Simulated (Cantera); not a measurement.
## SiH₂Cl₂ + NO + N₂ (silicon oxide and oxynitride deposition)

Input: 1 mol SiH₂Cl₂, a varied amount of NO, 3.2 mol N₂, equilibrated at 4.10 mbar.

Cantera equilibrium calculation (NASA polynomials, part measured and part estimated; ideal gas, pure solids and liquids). Candidate condensed phases: H₂O, NH₄Cl, Si, SiO₂, Si₂N₂O, Si₃N₄; 47 gas species. Mutual solubility and eutectic melting of coexisting phases are not modelled. The tables' values for SiCl₃ are old estimates. The tables hold silica as quartz up to 1696 K and as liquid above; real silica turns to tridymite and cristobalite and melts near 1996 K. Rates play no part.

Stable condensed phases:

```
T in K \ n(NO) in mol
          0.4 0.73  1.1  1.4  1.7  2.1  2.4  2.7  3.1  3.4  3.8  4.1  4.4
   2075     A    A    B    B    B    B    B    B    B    B    B    B    B
   1975     A    A    B    B    B    B    B    B    B    B    B    B    B
   1875     A    A    B    B    B    B    B    B    B    B    B    B    B
   1775     A    A    B    B    B    B    B    B    B    B    B    B    B
   1675     C    A    B    B    B    B    B    B    B    B    B    B    B
   1575     C    D    D    D    B    B    B    B    B    B    B    B    B
   1475     C    D    D    D    D    B    B    B    B    B    B    B    B
   1375     C    D    D    D    D    B    B    B    B    B    B    B    B
   1275     E    D    D    D    D    B    B    B    B    B    B    B    B
   1175     E    D    D    D    D    B    B    B    B    B    B    B    B
   1075     E    D    D    D    D    B    B    B    B    B    B    B    B
```

A: gas only; B: SiO₂; C: Si₂N₂O; D: SiO₂ + Si₂N₂O; E: Si₂N₂O + Si₃N₄.
